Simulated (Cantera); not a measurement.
A Cantera script and what it prints.

```python
import numpy as np
import cantera as ct

gas_names = """
    H H2 N NH NH2 NH3 N2 N2H2 N2H4 Ti
""".split()
cond_names = """
    Ti(a) Ti(b) Ti(L) TiN(s) TiN(L)
""".split()


# ... load() reads the species with a 1 bar reference pressure and builds the phases ...
atoms = {
    'TiN': {'Ti': 1, 'N': 1},
    'H2': {'H': 2},
}
top_T = {}  # K; cautious upper limits of use, not melting points


# ... equilibrate(T, P, feed) seeds the gas with the atoms and calls Mixture.equilibrate('TP', solver="vcs", rtol=1e-11, max_steps=5000) ...
results = []
feed = {'TiN': 1, 'H2': 2.4}  # mol
T = 1798  # K
P = 19  # Pa
mix = equilibrate(T, P, feed)
results.append((T, P, feed, dict(zip(mix.species_names, mix.species_moles))))
x = sorted(zip(gas.X, gas.species_names), reverse=True)
print(f"T = {T:g} K  P = {P:g} Pa  gas = {mix.phase_moles(0):.4g} mol")
print("   x: " + "  ".join(f"{s} {v:.3e}" for v, s in x if v > 1e-06))
print("   condensed (mol): " + ("  ".join(f"{mix.phase(i).name} {mix.phase_moles(i):.4g}"
      for i in range(1, mix.n_phases) if mix.phase_moles(i) > 1e-12) or "none"))
```

Result:

```
T = 1798 K  P = 19 Pa  gas = 2.431 mol
   x: H2 9.745e-01  H 2.521e-02  Ti 2.228e-04  N2 1.114e-04
   condensed (mol): TiN(s) 0.9995
```

Equilibrium computed with Cantera from the NASA thermochemical tables; the gas is ideal and each condensed phase is pure. TiN: taken at fixed stoichiometry.
